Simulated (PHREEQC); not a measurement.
PHREEQC input (Pitzer model, pitzer.dat):

```
SOLUTION 1
  temp 80
  units mol/kgw
  pH 7 charge
  S(6) 0.036
  Mg 0.036
  Cl 0.037
  Sr 0.013
  Na 0.011
END
```

Output (species under 1e-12 mol/kgw left out):

```
Initial solution 1.

-----------------------------Solution composition------------------------------

	Elements           Molality       Moles

	Cl                3.700e-02   3.700e-02
	Mg                3.600e-02   3.600e-02
	Na                1.100e-02   1.100e-02
	S(6)              3.600e-02   3.600e-02
	Sr                1.300e-02   1.300e-02

----------------------------Description of solution----------------------------

                                       pH  =   6.284      Charge balance
                                       pe  =   4.000
    Specific Conductance (µS/cm,  80°C)  = 23179
                        Density (g/cm³)  =   0.97842
                               Volume (L)  =   1.02925
                        Activity of water  =   0.998
                 Ionic strength (mol/kgw)  =   1.940e-01
                       Mass of water (kg)  =   1.000e+00
                 Total alkalinity (eq/kg)  =   7.606e-19
                       Temperature (°C)  =  80.00
                  Electrical balance (eq)  =  -6.755e-14
 Percent error, 100*(Cat-|An|)/(Cat+|An|)  =  -0.00
                               Iterations  =   9
                         Gamma iterations  =   3
                      Osmotic coefficient  =   0.71832
                         Density of water  =   0.97179
                                  Total H  = 1.110124e+02
                                  Total O  = 5.565022e+01

----------------------------Distribution of species----------------------------

                                                    MacInnes  MacInnes
                                MacInnes       Log       Log       Log    mole V
   Species          Molality    Activity  Molality  Activity     Gamma  cm³/mol

   OH-             8.179e-07   4.946e-07    -6.087    -6.306    -0.218     -3.79
   H+              7.266e-07   5.203e-07    -6.139    -6.284    -0.145      0.00
   H2O             5.551e+01   9.983e-01     1.744    -0.001     0.000     18.54
Cl            3.700e-02
   Cl-             3.700e-02   2.591e-02    -1.432    -1.587    -0.155     17.98
Mg            3.600e-02
   Mg+2            3.600e-02   8.383e-03    -1.444    -2.077    -0.633    -22.71
   MgOH+           1.953e-06   1.438e-06    -5.709    -5.842    -0.133     (0)
Na            1.100e-02
   Na+             1.100e-02   8.275e-03    -1.959    -2.082    -0.124      0.58
S(6)          3.600e-02
   SO4-2           3.600e-02   5.329e-03    -1.444    -2.273    -0.830     16.46
   HSO4-           2.044e-06   1.379e-06    -5.689    -5.861    -0.171     41.89
Sr            1.300e-02
   Sr+2            1.300e-02   2.771e-03    -1.886    -2.557    -0.671    -17.81

------------------------------Saturation indices-------------------------------

  Phase               SI** log IAP   log K(353 K,   1 atm)

  Bischofite       -9.17     -5.25    3.92  MgCl2:6H2O
  Brucite          -4.36    -14.69  -10.33  Mg(OH)2
  Celestite         2.17     -4.83   -7.00  SrSO4
  Epsomite         -2.78     -4.36   -1.57  MgSO4:7H2O
  H2O(g)           -0.33     -0.00    0.33  H2O
  Halite           -5.28     -3.67    1.61  NaCl
  Hexahydrite      -2.63     -4.35   -1.72  MgSO4:6H2O
  Kieserite        -2.84     -4.35   -1.51  MgSO4:H2O
  Leonhardite      -3.47     -4.35   -0.89  MgSO4:4H2O
  MgCl2_2H2O      -15.94     -5.25   10.69  MgCl2:2H2O
  MgCl2_4H2O      -11.12     -5.25    5.87  MgCl2:4H2O
  Mirabilite       -6.65     -6.45    0.21  Na2SO4:10H2O
  Pentahydrite     -3.07     -4.35   -1.28  MgSO4:5H2O
  Thenardite       -5.85     -6.44   -0.59  Na2SO4

**For a gas, SI = log10(fugacity). Fugacity = pressure * phi / 1 atm.
  For ideal gases, phi = 1.
```

No solid was allowed to form. The solution is supersaturated, for example in Celestite, so a real one may precipitate; this is no full list. At this temperature some constants are extrapolated from 25 °C, and those without enthalpy data are left unchanged. Rows of some solids may be left out of the saturation table. The pe isn't typed and stays at its default of 4, so the indices of metals, sulfur and redox gases mean little. Solids whose constants lack an enthalpy keep their 25 °C log K in the table.
